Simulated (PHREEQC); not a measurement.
A made-up water analysis in mmol/kgw, 20 °C, pH 2.44, pe 9.2:

```csv
constituent,mmol/kgw
Na,2.5
K,0.368
Ca,0.223
Mg,1.18
Cl,1.29
S(6),5.92
Ni,0.00247
```

Valence states are taken as typed.

Equilibrium calculation in PHREEQC: ion-association model, wateq4f.dat.

Question: Give the saturation index SI = log(IAP/K) of Epsomite (MgSO4:7H2O), Gypsum (CaSO4:2H2O), before anything precipitates. Which could form?

Answer: Epsomite -3.65; Gypsum -1.96. All of them are undersaturated. (pH 2.44.)
